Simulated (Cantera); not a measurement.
# Premixed flame

A freely propagating, adiabatic, planar premixed flame of C₂H₆ : O₂ : N₂ : H₂ = 1 : 3.5 : 13.2 : 0.031 (molar parts), unburnt at 450 K and 500000 Pa; mixture-averaged transport, grid criteria slope 0.08 and curve 0.16, no radiation.

Computed with Cantera and GRI-Mech 3.0 (53 species, 325 reactions). Burning velocities carry a grid error of a few per cent, more on coarse grids.

| z (mm) | T (K) | u (m/s) | x C₂H₆ | x O₂ | x H₂ | x CH₂ | x NO | x HO₂ |
|---|---|---|---|---|---|---|---|---|
| -0.272 | 450 | 0.554 | 0.0563 | 0.197 | 0.00263 | <1e-8 | <1e-8 | 2.05e-7 |
| -0.182 | 453 | 0.558 | 0.0563 | 0.197 | 0.00395 | <1e-8 | <1e-8 | 1.45e-6 |
| -0.136 | 463 | 0.571 | 0.0560 | 0.196 | 0.00552 | <1e-8 | 1.00e-8 | 6.48e-6 |
| -0.0908 | 529 | 0.657 | 0.0546 | 0.189 | 0.00856 | <1e-8 | 9.30e-8 | 4.85e-5 |
| -0.0454 | 936 | 1.19 | 0.0398 | 0.151 | 0.0134 | <1e-8 | 2.28e-6 | 0.000467 |
| -0.0227 | 1372 | 1.78 | 0.0175 | 0.106 | 0.0158 | 1.76e-6 | 8.05e-6 | 0.000496 |
| 0 | 1801 | 2.36 | 0.000986 | 0.0576 | 0.0154 | 4.40e-5 | 1.67e-5 | 0.000180 |
| 0.0227 | 1992 | 2.61 | 1.48e-6 | 0.0312 | 0.0114 | 1.54e-5 | 2.81e-5 | 3.44e-5 |
| 0.0454 | 2069 | 2.69 | <1e-8 | 0.0220 | 0.00949 | 7.49e-7 | 3.65e-5 | 1.83e-5 |
| 0.0908 | 2156 | 2.79 | <1e-8 | 0.0161 | 0.00849 | <1e-8 | 4.62e-5 | 1.08e-5 |
| 0.182 | 2243 | 2.88 | <1e-8 | 0.0120 | 0.00702 | <1e-8 | 5.89e-5 | 5.93e-6 |
| 0.363 | 2311 | 2.96 | <1e-8 | 0.00875 | 0.00539 | <1e-8 | 7.70e-5 | 3.13e-6 |
| 0.726 | 2354 | 3.01 | <1e-8 | 0.00655 | 0.00426 | <1e-8 | 0.000103 | 1.86e-6 |
x: mole fraction of selected species; z is measured from the peak of heat release.

```
Property                     Result
------------------------  ---------
laminar burning velocity  55.3 cm/s
thermal thickness         0.0908 mm
peak x(CH₂)                 4.75e-5
peak x(HO₂)                0.000558
grid points                     143
```
